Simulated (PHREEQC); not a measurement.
## Nickel, zinc or cadmium bath: an equilibrium model

Make-up at 25 °C: 0.0053 mol NiCl2, 0.00012 mol KCl and 0.2 mol MnSO4 per kg of water. Closed to the air; pH follows from the charge balance.

All values are PHREEQC results (ion-association model, wateq4f.dat), not measurements.

Q: Give the saturation index SI = log(IAP/K) of Ni(OH)2 (Ni(OH)2), Pyrochroite (Mn(OH)2), before anything precipitates. Which could form?

A: Ni(OH)2 -1.36; Pyrochroite -4.18. All of them are undersaturated. (pH 6.30.)
